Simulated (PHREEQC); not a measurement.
Part of a PHREEQC output (ion-association model, wateq4f.dat) (species under 1e-09 mol/kgw left out):

```
Initial solution 1.

-----------------------------Solution composition------------------------------

	Elements           Molality       Moles

	Cl                3.800e-03   3.800e-03
	K                 3.600e-03   3.600e-03
	Li                1.320e-02   1.320e-02
	N(-3)             3.800e-03   3.800e-03
	Na                1.940e-01   1.940e-01
	S(6)              6.600e-03   6.600e-03
	Se(6)             9.700e-02   9.700e-02
	Si                1.800e-03   1.800e-03

----------------------------Description of solution----------------------------

                                       pH  =   9.700      Charge balance
                                       pe  =   4.000
                        Activity of water  =   0.995
                 Ionic strength (mol/kgw)  =   3.129e-01
                       Mass of water (kg)  =   1.000e+00
                 Total alkalinity (eq/kg)  =   3.600e-03
                       Temperature (°C)  =  25.00
                  Electrical balance (eq)  =   1.317e-12
 Percent error, 100*(Cat-|An|)/(Cat+|An|)  =   0.00
                               Iterations  =   6
                                  Total H  = 1.110314e+02
                                  Total O  = 5.592789e+01

----------------------------Distribution of species----------------------------

                                               Log       Log       Log    mole V
   Species          Molality    Activity  Molality  Activity     Gamma  cm³/mol

   OH-             7.446e-05   4.992e-05    -4.128    -4.302    -0.174     (0)
   H2O             5.551e+01   9.945e-01     1.744    -0.002     0.000     18.07
Cl            3.800e-03
   Cl-             3.800e-03   2.575e-03    -2.420    -2.589    -0.169     (0)
K             3.600e-03
   K+              3.570e-03   2.419e-03    -2.447    -2.616    -0.169     (0)
   KSO4-           3.048e-05   2.192e-05    -4.516    -4.659    -0.143     (0)
Li            1.320e-02
   Li+             1.312e-02   9.602e-03    -1.882    -2.018    -0.136     (0)
   LiSO4-          7.612e-05   5.405e-05    -4.119    -4.267    -0.149     (0)
N(-3)         3.800e-03
   NH3             2.558e-03   2.558e-03    -2.592    -2.592     0.000     (0)
   NH4+            1.222e-03   8.950e-04    -2.913    -3.048    -0.135     (0)
   NH4SO4-         2.094e-05   1.487e-05    -4.679    -4.828    -0.149     (0)
Na            1.940e-01
   Na+             1.927e-01   1.393e-01    -0.715    -0.856    -0.141     (0)
   NaSO4-          1.252e-03   9.004e-04    -2.902    -3.046    -0.143     (0)
S(6)          6.600e-03
   SO4-2           5.220e-03   1.290e-03    -2.282    -2.890    -0.607     (0)
   NaSO4-          1.252e-03   9.004e-04    -2.902    -3.046    -0.143     (0)
   LiSO4-          7.612e-05   5.405e-05    -4.119    -4.267    -0.149     (0)
   KSO4-           3.048e-05   2.192e-05    -4.516    -4.659    -0.143     (0)
   NH4SO4-         2.094e-05   1.487e-05    -4.679    -4.828    -0.149     (0)
Se(6)         9.700e-02
   SeO4-2          9.700e-02   2.795e-02    -1.013    -1.554    -0.540     (0)
Si            1.800e-03
   H3SiO4-         9.663e-04   6.617e-04    -3.015    -3.179    -0.164     (0)
   H4SiO4          8.328e-04   8.950e-04    -3.079    -3.048     0.031     (0)
   H2SiO4-2        8.440e-07   2.257e-07    -6.074    -6.646    -0.573     (0)

------------------------------Saturation indices-------------------------------

  Phase               SI** log IAP   log K(298 K,   1 atm)

  Chalcedony        0.51     -3.04   -3.55  SiO2
  Cristobalite      0.54     -3.04   -3.59  SiO2
  H2(g)           -27.40    -30.55   -3.15  H2
  H2O(g)           -1.51     -0.00    1.51  H2O
  Halite           -5.03     -3.45    1.58  NaCl
  Mirabilite       -3.51     -4.63   -1.11  Na2SO4:10H2O
  NH3(g)           -4.36     -2.59    1.77  NH3
  O2(g)           -28.39    -31.28   -2.89  O2
  Quartz            0.94     -3.04   -3.98  SiO2
  Silicagel        -0.03     -3.04   -3.02  SiO2
  SiO2(a)          -0.33     -3.04   -2.71  SiO2
  Thenardite       -4.42     -4.60   -0.18  Na2SO4

**For a gas, SI = log10(fugacity). Fugacity = pressure * phi / 1 atm.
  For ideal gases, phi = 1.
```

**Question.** What share of the N does its main species hold, and what mean charge does dissolved N carry?

**Answer.** NH3 holds 67 % of the N; over all its species the charge per N is 0.32.

Precipitation was switched off in this run. The solution is supersaturated, for example in Quartz (slow to form), Chalcedony (slow to form), so a real one may precipitate; this is no full list. Rows of some solids may be left out of the saturation table. The pe isn't typed and stays at its default of 4, so the indices of metals, sulfur and redox gases mean little.
